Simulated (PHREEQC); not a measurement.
Model water analysis in mmol/kgw, 20 °C, pH 2.4:

```json
[
 {"constituent": "Na", "mmol/kgw": "48.7"},
 {"constituent": "K", "mmol/kgw": "0.931"},
 {"constituent": "Ca", "mmol/kgw": "5.87"},
 {"constituent": "Mg", "mmol/kgw": "20.7"},
 {"constituent": "Cl", "mmol/kgw": "34.9"},
 {"constituent": "S(6)", "mmol/kgw": "42.9"},
 {"constituent": "Ba", "mmol/kgw": "0.02"}
]
```

Valence states are taken as typed.

All values are PHREEQC results (Pitzer model, pitzer.dat), not measurements.

Q: The ionic strength comes out as 0.178 mol/kgw. What activity coefficients do Ba+2, Cl-, Na+, K+, HSO4- get?

A: Ba+2 0.26, Cl- 0.73, Na+ 0.75, K+ 0.74, HSO4- 0.74. Single-ion values are on the MacInnes scale.

No solid was allowed to form. Saturation is exceeded, for instance for Barite; the values hold only as long as no solid forms. Species that the database lacks are ignored.
